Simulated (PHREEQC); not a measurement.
A solution holds 50 mmol/kgw HF, 20 mmol/kgw (CH3)4NF and 2.5 mmol/kgw H3PO4, at 25 °C. Closed to the air; pH follows from the charge balance.

Equilibrium calculation in PHREEQC: ion-association model, phreeqc.dat.

This is a speciation only: nothing precipitates in the calculation.

Question: What pH, ionic strength does the model give?

Answer: pH 2.68; ionic strength 0.0224 mol/kgw.

Question: In which forms is P present?

Answer: H2PO4- 79 %, H3PO4 21 % of the P.

(CH3)4N+ isn't in the database: it is added as a free cation with an ion size of 4 Å.
